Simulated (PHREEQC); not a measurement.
Part of a PHREEQC output (ion-association model, wateq4f.dat) (species under 1e-09 mol/kgw left out):

```
Initial solution 1.

-----------------------------Solution composition------------------------------

	Elements           Molality       Moles

	Cl                1.300e-03   1.300e-03
	F                 1.540e-01   1.540e-01
	Na                4.400e-02   4.400e-02
	Si                3.900e-04   3.900e-04

----------------------------Description of solution----------------------------

                                       pH  =   2.971      Charge balance
                                       pe  =   4.000
                        Activity of water  =   0.997
                 Ionic strength (mol/kgw)  =   4.515e-02
                       Mass of water (kg)  =   1.000e+00
                 Total alkalinity (eq/kg)  =  -1.113e-01
                       Temperature (°C)  =  67.00
                  Electrical balance (eq)  =  -9.236e-15
 Percent error, 100*(Cat-|An|)/(Cat+|An|)  =  -0.00
                               Iterations  =  16
                                  Total H  = 1.111222e+02
                                  Total O  = 5.550622e+01

----------------------------Distribution of species----------------------------

                                               Log       Log       Log    mole V
   Species          Molality    Activity  Molality  Activity     Gamma  cm³/mol

   H+              1.261e-03   1.069e-03    -2.899    -2.971    -0.072      0.00
   H2O             5.551e+01   9.969e-01     1.744    -0.001     0.000     18.39
Cl            1.300e-03
   Cl-             1.300e-03   1.048e-03    -2.886    -2.980    -0.094     (0)
F             1.540e-01
   HF              8.838e-02   8.930e-02    -1.054    -1.049     0.005     (0)
   F-              3.066e-02   2.468e-02    -1.513    -1.608    -0.094     (0)
   HF2-            1.202e-02   9.674e-03    -1.920    -2.014    -0.094     (0)
   H2F2            4.040e-03   4.082e-03    -2.394    -2.389     0.005     (0)
   NaF             4.990e-04   5.042e-04    -3.302    -3.297     0.005     (0)
   SiF6-2          3.900e-04   1.753e-04    -3.409    -3.756    -0.347     (0)
Na            4.400e-02
   Na+             4.350e-02   3.550e-02    -1.362    -1.450    -0.088     (0)
   NaF             4.990e-04   5.042e-04    -3.302    -3.297     0.005     (0)
Si            3.900e-04
   SiF6-2          3.900e-04   1.753e-04    -3.409    -3.756    -0.347     (0)

------------------------------Saturation indices-------------------------------

  Phase               SI** log IAP   log K(340 K,   1 atm)

  Chalcedony       -7.81    -10.94   -3.12  SiO2
  Cristobalite     -7.85    -10.94   -3.09  SiO2
  H2(g)           -13.94    -17.25   -3.31  H2
  H2O(g)           -0.56     -0.00    0.56  H2O
  Halite           -6.09     -4.43    1.67  NaCl
  O2(g)           -42.92    -46.00   -3.08  O2
  Quartz           -7.50    -10.94   -3.44  SiO2
  Silicagel        -8.32    -10.94   -2.62  SiO2
  SiO2(a)          -8.53    -10.94   -2.41  SiO2

**For a gas, SI = log10(fugacity). Fugacity = pressure * phi / 1 atm.
  For ideal gases, phi = 1.
```

### Question
What share of the F does its main species hold, and what mean charge does dissolved F carry?

### Answer
HF holds 57 % of the F; over all its species the charge per F is -0.28.

No solid was allowed to form. Species that the database lacks are ignored. wateq4f.dat counts part of the HF as a dimer, H2F2, which phreeqc.dat doesn't know; its constant is uncertain. Constants without temperature data keep their 25 °C values here. SiF6-2 is the database's only silicon fluoride. Rows of some solids may be left out of the saturation table. The pe isn't typed and stays at its default of 4, so the indices of metals, sulfur and redox gases mean little. Solids whose constants lack an enthalpy keep their 25 °C log K in the table.
